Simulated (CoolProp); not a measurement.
A single-stage vapour-compression cycle with the fluid: evaporating at 239.15 K (dew point), condensing at 281.15 K (bubble point), superheat 0 K, subcooling 0 K, compressor efficiency 0.9, no pressure losses. The same conditions are run with several fluids, on thermodynamics alone (safety and materials aside).

Model: reference Helmholtz-energy equation of state of each fluid (CHF3 (R23): Penoncello 2003; chloromethane (R40): Thol 2014; R124: de Vries 1995; vinyl chloride: Thol 2022; R142b: Lemmon 2006; R1123: Akasaka 2020), in CoolProp.

```json
[
 {"fluid": "CHF3 (R23)", "cooling COP": "3.50", "pressure ratio": "3.51", "discharge temperature (K)": "310.0", "refrigerating effect (kJ/kg)": "124", "volumetric capacity (kJ/m³)": "4640"},
 {"fluid": "chloromethane (R40)", "cooling COP": "4.36", "pressure ratio": "5.31", "discharge temperature (K)": "348.5", "refrigerating effect (kJ/kg)": "372", "volumetric capacity (kJ/m³)": "621"},
 {"fluid": "R124", "cooling COP": "4.32", "pressure ratio": "6.00", "discharge temperature (K)": "288.6", "refrigerating effect (kJ/kg)": "131", "volumetric capacity (kJ/m³)": "334"},
 {"fluid": "vinyl chloride", "cooling COP": "4.46", "pressure ratio": "5.62", "discharge temperature (K)": "326.2", "refrigerating effect (kJ/kg)": "309", "volumetric capacity (kJ/m³)": "403"},
 {"fluid": "R142b", "cooling COP": "4.42", "pressure ratio": "5.92", "discharge temperature (K)": "297.1", "refrigerating effect (kJ/kg)": "185", "volumetric capacity (kJ/m³)": "312"},
 {"fluid": "R1123", "cooling COP": "4.03", "pressure ratio": "3.96", "discharge temperature (K)": "298.2", "refrigerating effect (kJ/kg)": "145", "volumetric capacity (kJ/m³)": "2250"}
]
```
